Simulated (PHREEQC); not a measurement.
Solution (25 °C): 9.7 mmol/kgw HF and 0.19 mmol/kgw (NH4)2SiF6. Closed to the air; pH follows from the charge balance.

Model: ion-association model, phreeqc.dat, run in PHREEQC.

Task: Give the saturation index SI = log(IAP/K) of Quartz (SiO2), Chalcedony (SiO2), before anything precipitates. Which could form?

Result: Quartz -3.44; Chalcedony -3.87. All of them are undersaturated. (pH 2.65.)

SiF6-2 is the database's only silicon fluoride.

A positive SI says that a solid can form, not how fast.
